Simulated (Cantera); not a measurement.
Charge: 1 mol HF, 0.27 mol SO2, 0.26 mol O2, at 925 °C and 10.0 Pa.

These are equilibrium values from Cantera (NASA tables, ideal gas, pure condensed phases), not measurements of a reactor. Candidate condensed phases: H2O, H2SO4, S; 43 gas species. The numbers say what is thermodynamically allowed, not how fast it happens.

Base state: HF 0.654, SO2 0.176, O2 0.170, SO3 0.000190 (mole fractions); condensed: gas only.

Problem. What changes in the equilibrium state with this change: temperature from 925 °C to 425 °C?

Solution. 
| species | before | after |
|---|---|---|
| HF | 0.654 | 0.685 |
| O2 | 0.170 | 0.130 |
| SO3 | 0.000190 | 0.0961 |
| SO2 | 0.176 | 0.0887 |
| SO2F2 | 9.61e-8 | 0.000118 |
| H2O | 3.50e-6 | 0.000118 |
